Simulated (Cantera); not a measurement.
An isothermal, constant-pressure homogeneous reactor starts with CH₄ : H₂O = 1 : 1.4 (molar parts), at 2125 K and 48000 Pa.

Cantera simulation using GRI-Mech 3.0 (53 species, 325 reactions); the numbers are that mechanism's predictions, not measurements.

x: mole fraction; the columns are a selection and need not sum to one.

```csv
t (s),x CH₄,x H₂O,x C₂H₂,x CH₂O,x H₂O₂
0.000300,0.0310,0.387,0.117,4.17e-5,4.88e-10
0.000754,…,…,…,…,4.13e-10
0.00189,0.0117,0.269,0.0782,1.07e-5,2.42e-10
0.00475,0.00833,0.193,0.0457,4.65e-6,1.11e-10
0.0119,…,…,…,…,4.72e-11
0.0300,0.00162,0.0944,0.00347,3.98e-7,2.44e-11
0.0754,7.60e-5,0.0853,4.49e-5,4.49e-8,2.03e-11
0.189,4.04e-9,0.0852,1.10e-10,2.93e-8,2.06e-11
0.475,3.65e-9,0.0852,3.73e-12,2.93e-8,2.06e-11
1.19,3.65e-9,0.0852,3.73e-12,2.93e-8,2.06e-11
3.00,3.65e-9,0.0852,3.73e-12,2.93e-8,2.06e-11
```

**Question.** What belongs in the gaps?

**Answer.** 
- 0.000754, x CH₄: 0.0155
- 0.000754, x H₂O: 0.338
- 0.000754, x C₂H₂: 0.105
- 0.000754, x CH₂O: 2.02e-5
- 0.0119, x CH₄: 0.00466
- 0.0119, x H₂O: 0.130
- 0.0119, x C₂H₂: 0.0185
- 0.0119, x CH₂O: 1.57e-6
